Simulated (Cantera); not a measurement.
**Stirred combustor or abatement burner**

A perfectly stirred reactor is fed with 7.75 % C2H4, 17.9 % O2, 67.3 % N2, 7.05 % CO2, equivalence ratio 1.3, at 593 Torr; it is adiabatic with a 300 K inlet, and is followed from long to short residence time, starting on the burning branch (τ in s: 0.24, 0.11, 0.052, 0.024, 0.011, 0.0053, 0.0025, 0.0011, 0.00053, 0.00025, 0.00012, 5.4e-05).

Cantera simulation using GRI-Mech 3.0 (53 species, 325 reactions); the numbers are that mechanism's predictions, not measurements. GRI-Mech 3.0 was tuned for natural gas; its chemistry of ethylene as a main component is partial and can be far from experiment.

```tsv
τ (s)	T (K)	x C2H4	x O2	x CO2	x H2O2	x CH2O
0.24	2132	1.58e-6	0.000303	0.128	1.01e-8	3.43e-7
0.11	2123	2.69e-6	0.000508	0.128	1.53e-8	5.34e-7
0.052	2110	4.44e-6	0.000836	0.127	2.25e-8	8.00e-7
0.024	2092	7.44e-6	0.00137	0.126	3.28e-8	1.21e-6
0.011	2068	1.27e-5	0.00216	0.125	4.67e-8	1.83e-6
0.0053	2040	2.15e-5	0.00317	0.124	6.34e-8	2.78e-6
0.0025	2005	3.83e-5	0.00446	0.122	8.47e-8	4.43e-6
0.0011	1964	7.59e-5	0.00617	0.119	1.12e-7	7.88e-6
0.00053	1926	0.000148	0.00810	0.117	1.40e-7	1.42e-5
0.00025	1882	0.000323	0.0112	0.113	1.74e-7	2.86e-5
0.00012	1814	0.000835	0.0175	0.106	2.28e-7	6.65e-5
5.4e-5	300	0.0775	0.179	0.0705	<1e-12	<1e-12
```
x: mole fraction; the columns are a selection and need not sum to one.
